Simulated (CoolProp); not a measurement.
A single-stage vapour-compression cycle with the fluid: evaporating at 256.15 K (dew point), condensing at 289.15 K (bubble point), superheat 8 K, subcooling 8 K, compressor efficiency 0.8, no pressure losses. The same conditions are run with several fluids, on thermodynamics alone (safety and materials aside).

Values from CoolProp's reference Helmholtz-energy equation of state of each fluid (vinyl chloride: Thol 2022; CF3OCH3 (HFE-143m): Akasaka 2012; R227EA: Lemmon 2016; R152A: Outcalt 1996; R134a: Tillner-Roth 1994; hydrogen sulfide: Lemmon 2006).

```json
[
 {"fluid": "vinyl chloride", "cooling COP": "5.74", "pressure ratio": "3.36", "discharge temperature (K)": "333.6", "refrigerating effect (kJ/kg)": "…", "volumetric capacity (kJ/m³)": "…"},
 {"fluid": "CF3OCH3 (HFE-143m)", "cooling COP": "5.72", "pressure ratio": "3.27", "discharge temperature (K)": "305.8", "refrigerating effect (kJ/kg)": "…", "volumetric capacity (kJ/m³)": "1180"},
 {"fluid": "R227EA", "cooling COP": "5.66", "pressure ratio": "…", "discharge temperature (K)": "294.2", "refrigerating effect (kJ/kg)": "110", "volumetric capacity (kJ/m³)": "880"},
 {"fluid": "R152A", "cooling COP": "5.72", "pressure ratio": "3.31", "discharge temperature (K)": "…", "refrigerating effect (kJ/kg)": "289", "volumetric capacity (kJ/m³)": "1250"},
 {"fluid": "R134a", "cooling COP": "5.71", "pressure ratio": "3.34", "discharge temperature (K)": "309.7", "refrigerating effect (kJ/kg)": "184", "volumetric capacity (kJ/m³)": "1360"},
 {"fluid": "hydrogen sulfide", "cooling COP": "5.44", "pressure ratio": "2.66", "discharge temperature (K)": "…", "refrigerating effect (kJ/kg)": "…", "volumetric capacity (kJ/m³)": "4520"}
]
```

Complete the blanks.


- vinyl chloride, refrigerating effect (kJ/kg): 327
- vinyl chloride, volumetric capacity (kJ/m³): 849
- CF3OCH3 (HFE-143m), refrigerating effect (kJ/kg): 183
- R227EA, pressure ratio: 3.47
- R152A, discharge temperature (K): 319.8
- hydrogen sulfide, discharge temperature (K): 351.9
- hydrogen sulfide, refrigerating effect (kJ/kg): 447
